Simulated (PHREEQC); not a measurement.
1.5 g of hydrous ferric oxide (600 m²/g; 0.2 weak and 0.005 strong sites per Fe, Dzombak-Morel constants, diffuse double layer) in 1 kg of water with 0.01 mol/kgw of an inert sodium salt and 0.00011 mol Na2SO4 and 0.002 mol NaAsO2, at 25 °C; the pH is set by adding NaOH or the inert anion's acid. The system is closed to oxygen. The system is closed to CO2. Precipitation was switched off in this run.

Base run: PHREEQC, ion-association model, wateq4f.dat. Each further column changes one thing. The table gives As sorbed (%).

| pH | base | no electrostatic term (-no_edl) | background salt from 0.01 to 0.001 mol/kgw | oxide from 1.5 to 7.5 g/kgw |
|---|---|---|---|---|
| 3 | 89.8 | 4.2 | 94.8 | 99.6 |
| 4 | 97.8 | 27.2 | 98.8 | 99.9 |
| 5 | 99.2 | 71.8 | 99.4 | 100.0 |
| 5.5 | 99.4 | 87.0 | 99.5 | 100.0 |
| 6.5 | 99.6 | 98.1 | 99.6 | 100.0 |
| 7.5 | 99.6 | 99.5 | 99.6 | 100.0 |
| 8.5 | 99.5 | 99.5 | 99.5 | 100.0 |
| 9 | 99.3 | 98.9 | 99.4 | 99.9 |
| 10 | 96.7 | 80.1 | 97.0 | 99.7 |
| 11 | 76.9 | 9.0 | 79.9 | 96.8 |

The oxide is taken as insoluble; below pH 4 it would dissolve.
